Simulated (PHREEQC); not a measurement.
1.4 g of hydrous ferric oxide (600 m²/g; 0.2 weak and 0.005 strong sites per Fe, Dzombak-Morel constants, diffuse double layer) in 1 kg of water with 0.05 mol/kgw of an inert sodium salt and 0.00019 mol/kgw Na2SO4, 0.0001 mol/kgw PbCl2 and 7.7e-05 mol/kgw CaCl2, at 25 °C; the pH is set by adding NaOH or the inert anion's acid. O2 is buffered at 0.21 atm. The system is closed to CO2. Precipitation was switched off in this run.

Base run: PHREEQC, ion-association model, wateq4f.dat. Each further column changes one thing. The table gives S sorbed (%).

```
pH  base  no electrostatic term (-no_edl)  background salt from 0.05 to 0.005 mol/kgw  oxide from 1.4 to 7 g/kgw  0.0033 mol/kgw NaF added
--  ----  -------------------------------  ------------------------------------------  -------------------------  ------------------------
4   99.8                              0.4                                       100.0                      100.0                      84.4
5   99.2                              0.4                                        99.9                       99.9                      70.2
6   89.6                              0.4                                        97.4                       98.5                      36.4
7   31.5                              0.5                                        51.4                       69.8                       7.9
8    1.3                              0.7                                         2.3                        5.3                       0.7
9    0.0                              0.4                                         0.0                        0.1                       0.0
10   0.0                              0.1                                         0.0                        0.0                       0.0
11   0.0                              0.0                                         0.0                        0.0                       0.0
12   0.0                              0.0                                         0.0                        0.0                       0.0
```

 In at least one series the solution becomes supersaturated in solids that the run did not let form, among them Fluorite.
